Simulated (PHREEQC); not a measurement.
PHREEQC input (ion-association model, wateq4f.dat):

```
SOLUTION 1
  temp 20
  units mol/kgw
  pH 7 charge
  Br 0.2869
  Cs 0.0069
  Sr 0.14
END
```

Output (species under 1e-12 mol/kgw left out):

```
Initial solution 1.

-----------------------------Solution composition------------------------------

	Elements           Molality       Moles

	Br                2.869e-01   2.869e-01
	Cs                6.900e-03   6.900e-03
	Sr                1.400e-01   1.400e-01

----------------------------Description of solution----------------------------

                                       pH  =   6.996      Charge balance
                                       pe  =   4.000
                        Activity of water  =   0.993
                 Ionic strength (mol/kgw)  =   4.269e-01
                       Mass of water (kg)  =   1.000e+00
                 Total alkalinity (eq/kg)  =   1.743e-17
                       Temperature (°C)  =  20.00
                  Electrical balance (eq)  =  -1.539e-14
 Percent error, 100*(Cat-|An|)/(Cat+|An|)  =  -0.00
                               Iterations  =   4
                                  Total H  = 1.110124e+02
                                  Total O  = 5.550622e+01

----------------------------Distribution of species----------------------------

                                               Log       Log       Log    mole V
   Species          Molality    Activity  Molality  Activity     Gamma  cm³/mol

   H+              1.307e-07   1.008e-07    -6.884    -6.996    -0.113      0.00
   OH-             1.033e-07   6.685e-08    -6.986    -7.175    -0.189     (0)
   H2O             5.551e+01   9.926e-01     1.744    -0.003     0.000     18.05
Br            2.869e-01
   Br-             2.869e-01   2.102e-01    -0.542    -0.677    -0.135     (0)
Cs            6.900e-03
   Cs+             6.900e-03   5.055e-03    -2.161    -2.296    -0.135     (0)
Sr            1.400e-01
   Sr+2            1.400e-01   3.768e-02    -0.854    -1.424    -0.570     (0)
   SrOH+           2.748e-08   1.903e-08    -7.561    -7.721    -0.160     (0)

------------------------------Saturation indices-------------------------------

  Phase               SI** log IAP   log K(293 K,   1 atm)

  H2(g)           -21.99    -25.12   -3.13  H2
  H2O(g)           -1.64     -0.00    1.64  H2O
  O2(g)           -40.93    -43.79   -2.85  O2

**For a gas, SI = log10(fugacity). Fugacity = pressure * phi / 1 atm.
  For ideal gases, phi = 1.
```

Precipitation was switched off in this run. Rows of some solids may be left out of the saturation table. The pe isn't typed and stays at its default of 4, so the indices of metals, sulfur and redox gases mean little.
